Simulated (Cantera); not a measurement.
Standard-state values (1 bar) from the NASA 1993 polynomials, evaluated with Cantera. Values are per mole of reaction as written; species without (g) are pure solids or liquids, kept so even where they would boil at 1 bar. VN, VO: taken at fixed stoichiometry.

3 VO + 2 NH₃(g) + N(g) ⇌ 3 VN + 3 H₂O(g)

```csv
T (K),ΔH° (kJ),ΔS° (J/K),ΔG° (kJ),log10 K
723,-469.4,8.1,-475.3,34.34
823,-471.8,5.0,-476.0,30.21
923,-474.5,2.0,-476.3,26.96
1023,-477.4,-1.0,-476.4,24.32
1123,-480.5,-3.9,-476.1,22.15
1223,-483.8,-6.7,-475.6,20.31
1323,___,___,___,___
1423,___,___,___,___
1523,-494.6,-14.6,-472.4,16.20
```

Task: Fill in the missing entries.

Result: 
- 1323, ΔH° (kJ): -487.3
- 1323, ΔS° (J/K): -9.4
- 1323, ΔG° (kJ): -474.8
- 1323, log10 K: 18.74
- 1423, ΔH° (kJ): -490.9
- 1423, ΔS° (J/K): -12.1
- 1423, ΔG° (kJ): -473.7
- 1423, log10 K: 17.39
